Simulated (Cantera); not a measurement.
Source: NASA polynomial tables (part measured, part estimated), evaluated in Cantera. Values are per mole of reaction as written; species without (g) are pure solids or liquids, kept so even where they would boil at 1 bar. VN, VO: taken at fixed stoichiometry.

Problem. Between 300 and 1275 K, where is each reaction favourable under standard conditions?
- 2 NH₃(g) + 5 V₂O₄ ⇌ 2 VN + 4 V₂O₅ + 3 H₂(g)
- 4 VO + 2 NH₃(g) ⇌ 4 V + 2 NO₂(g) + 3 H₂(g)

Solution. 
- 2 NH₃(g) + 5 V₂O₄ ⇌ 2 VN + 4 V₂O₅ + 3 H₂(g): ΔG° is 565 kJ at 300 K and 491 kJ at 1275 K; it stays positive (K < 1). ΔH° is 830 kJ and ΔS° 266 J/K at 1275 K.
- 4 VO + 2 NH₃(g) ⇌ 4 V + 2 NO₂(g) + 3 H₂(g): ΔG° is 1753 kJ at 300 K and 1327 kJ at 1275 K; it stays positive (K < 1). ΔH° is 1864 kJ and ΔS° 421 J/K at 1275 K.
